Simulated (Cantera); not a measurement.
Source: NASA polynomial tables (part measured, part estimated), evaluated in Cantera. Values are per mole of reaction as written; species without (g) are pure solids or liquids, kept so even where they would boil at 1 bar.

**Question.** Between 623 and 1223 K, where is each reaction favourable under standard conditions?
- 3 ZrO2 → 3 Zr + 2 O3(g)

**Answer.** 
- 3 ZrO2 → 3 Zr + 2 O3(g): ΔG° is 3303 kJ at 623 K and 3053 kJ at 1223 K; it stays positive (K < 1). ΔH° is 3564 kJ and ΔS° 418 J/K at 1223 K.
